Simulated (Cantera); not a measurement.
A Cantera script and what it prints.

```python
import numpy as np
import cantera as ct

gas_names = """
    O2 N2
""".split()
cond_names = """
    AL(L) ALN(s) AL2O3(a)
""".split()


def load(file, names, dense=False):
    # The tables refer to 1 bar. Condensed volumes are neglected.
    table = {s.name: s for s in ct.Species.list_from_file(file)}
    out = []
    for n in names:
        d = dict(table[n].input_data)
        d["thermo"] = dict(d["thermo"], **{"reference-pressure": 1e5})
        if dense:
            d["equation-of-state"] = {"model": "constant-volume", "density": "1e6 g/cm^3"}
        out.append(ct.Species.from_dict(d))
    return out


species = {s.name: s for s in load("nasa_gas.yaml", gas_names) + load("nasa_condensed.yaml", cond_names)}
T = 1300
g = {n: (s.thermo.h(T) - T * s.thermo.s(T)) / (ct.gas_constant * T * np.log(10)) for n, s in species.items()}
valid = cond_names  # the entries whose range holds T


def stable(la, lb):
    # potentials (over RT ln 10) of the two non-metals from log10 p(O2) and log10 p(N2) in bar
    mu = {}
    mu["O"] = (g["O2"] + la) / 2
    mu["N"] = (g["N2"] + lb) / 2
    cost = {}
    for n in valid:
        c = species[n].composition
        cost[n] = (g[n] - sum(c.get(e, 0) * m for e, m in mu.items())) / c["Al"]
    return min(cost, key=cost.get)


results = []
for lb in [0, -1.3, -2.6, -3.9, -5.2, -6.5, -7.8, -9.2, -10.5, -11.8, -13.1, -14.4, -15.7, -17]:
    row = [stable(la, lb) for la in [-33, -31.6, -30.1, -28.7, -27.3, -25.8, -24.4, -23, -21.5, -20.1, -18.7, -17.2, -15.8, -14.3, -12.9, -11.5, -10, -8.6, -7.2, -5.7, -4.3, -2.9, -1.4, 0]]
    results.append(row)
    print(f"{lb:6.1f}  " + " ".join(f"{valid.index(n):x}" for n in row))
print("key: " + ", ".join(f"{i:x} {n}" for i, n in enumerate(valid)))
```

It prints:

```
   0.0  1 1 1 1 1 1 1 2 2 2 2 2 2 2 2 2 2 2 2 2 2 2 2 2
  -1.3  1 1 1 1 1 1 2 2 2 2 2 2 2 2 2 2 2 2 2 2 2 2 2 2
  -2.6  1 1 1 1 1 2 2 2 2 2 2 2 2 2 2 2 2 2 2 2 2 2 2 2
  -3.9  1 1 1 1 1 2 2 2 2 2 2 2 2 2 2 2 2 2 2 2 2 2 2 2
  -5.2  1 1 1 1 2 2 2 2 2 2 2 2 2 2 2 2 2 2 2 2 2 2 2 2
  -6.5  1 1 1 1 2 2 2 2 2 2 2 2 2 2 2 2 2 2 2 2 2 2 2 2
  -7.8  1 1 1 2 2 2 2 2 2 2 2 2 2 2 2 2 2 2 2 2 2 2 2 2
  -9.2  1 1 2 2 2 2 2 2 2 2 2 2 2 2 2 2 2 2 2 2 2 2 2 2
 -10.5  1 1 2 2 2 2 2 2 2 2 2 2 2 2 2 2 2 2 2 2 2 2 2 2
 -11.8  1 2 2 2 2 2 2 2 2 2 2 2 2 2 2 2 2 2 2 2 2 2 2 2
 -13.1  2 2 2 2 2 2 2 2 2 2 2 2 2 2 2 2 2 2 2 2 2 2 2 2
 -14.4  2 2 2 2 2 2 2 2 2 2 2 2 2 2 2 2 2 2 2 2 2 2 2 2
 -15.7  2 2 2 2 2 2 2 2 2 2 2 2 2 2 2 2 2 2 2 2 2 2 2 2
 -17.0  2 2 2 2 2 2 2 2 2 2 2 2 2 2 2 2 2 2 2 2 2 2 2 2
key: 0 AL(L), 1 ALN(s), 2 AL2O3(a)
```

Cantera with NASA thermochemical tables; ideal gases at 1 bar, condensed phases pure.
